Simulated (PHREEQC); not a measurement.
Part of a PHREEQC output (ion-association model, wateq4f.dat) (species under 1e-09 mol/kgw left out):

```
Initial solution 1.

-----------------------------Solution composition------------------------------

	Elements           Molality       Moles

	As(5)             1.200e-05   1.200e-05
	Cl                2.300e-01   2.300e-01
	Fe(2)             4.300e-03   4.300e-03
	Na                5.200e-04   5.200e-04
	S(6)              4.560e-03   4.560e-03

----------------------------Description of solution----------------------------

                                       pH  =   0.752      Charge balance
                                       pe  =   4.000
                        Activity of water  =   0.992
                 Ionic strength (mol/kgw)  =   2.387e-01
                       Mass of water (kg)  =   1.000e+00
                 Total alkalinity (eq/kg)  =  -2.300e-01
                       Temperature (°C)  =  50.00
                  Electrical balance (eq)  =  -1.354e-16
 Percent error, 100*(Cat-|An|)/(Cat+|An|)  =  -0.00
                               Iterations  =  11
                                  Total H  = 1.112425e+02
                                  Total O  = 5.552450e+01

----------------------------Distribution of species----------------------------

                                               Log       Log       Log    mole V
   Species          Molality    Activity  Molality  Activity     Gamma  cm³/mol

   H+              2.258e-01   1.769e-01    -0.646    -0.752    -0.106      0.00
   H2O             5.551e+01   9.921e-01     1.744    -0.003     0.000     18.23
As(5)         1.200e-05
   H3AsO4          1.162e-05   1.227e-05    -4.935    -4.911     0.024     (0)
   H2AsO4-         3.825e-07   2.789e-07    -6.417    -6.555    -0.137     (0)
Cl            2.300e-01
   Cl-             2.297e-01   1.578e-01    -0.639    -0.802    -0.163     (0)
   FeCl+           3.476e-04   2.494e-04    -3.459    -3.603    -0.144     (0)
Fe(2)         4.300e-03
   Fe+2            3.870e-03   1.145e-03    -2.412    -2.941    -0.529     (0)
   FeCl+           3.476e-04   2.494e-04    -3.459    -3.603    -0.144     (0)
   FeHSO4+         5.493e-05   4.005e-05    -4.260    -4.397    -0.137     (0)
   FeSO4           2.742e-05   2.897e-05    -4.562    -4.538     0.024     (0)
Na            5.200e-04
   Na+             5.197e-04   3.762e-04    -3.284    -3.425    -0.140     (0)
   NaSO4-          2.805e-07   2.036e-07    -6.552    -6.691    -0.139     (0)
S(6)          4.560e-03
   HSO4-           4.118e-03   2.909e-03    -2.385    -2.536    -0.151     (0)
   SO4-2           3.596e-04   9.331e-05    -3.444    -4.030    -0.586     (0)
   FeHSO4+         5.493e-05   4.005e-05    -4.260    -4.397    -0.137     (0)
   FeSO4           2.742e-05   2.897e-05    -4.562    -4.538     0.024     (0)
   NaSO4-          2.805e-07   2.036e-07    -6.552    -6.691    -0.139     (0)

------------------------------Saturation indices-------------------------------

  Phase               SI** log IAP   log K(323 K,   1 atm)

  As2O5(cr)       -17.61     -9.81    7.80  As2O5
  H2(g)            -9.50    -12.75   -3.25  H2
  H2O(g)           -0.92     -0.00    0.91  H2O
  Halite           -5.86     -4.23    1.63  NaCl
  Melanterite      -5.04     -7.00   -1.95  FeSO4:7H2O
  Mirabilite      -10.88    -10.91   -0.04  Na2SO4:10H2O
  O2(g)           -56.40    -59.43   -3.03  O2
  Thenardite      -10.67    -10.88   -0.21  Na2SO4

**For a gas, SI = log10(fugacity). Fugacity = pressure * phi / 1 atm.
  For ideal gases, phi = 1.
```

Question: What share of the Fe does its main species hold, and what mean charge does dissolved Fe carry?

Answer: Fe+2 holds 90 % of the Fe; over all its species the charge per Fe is 1.89.

Precipitation was switched off in this run. Complexes and solids missing from the database can't appear. Away from 25 °C the constants follow the database's enthalpies or fits; those with neither stay at their 25 °C values. Rows of some solids may be left out of the saturation table. The pe isn't typed and stays at its default of 4, so the indices of metals, sulfur and redox gases mean little. Solids whose constants lack an enthalpy keep their 25 °C log K in the table.
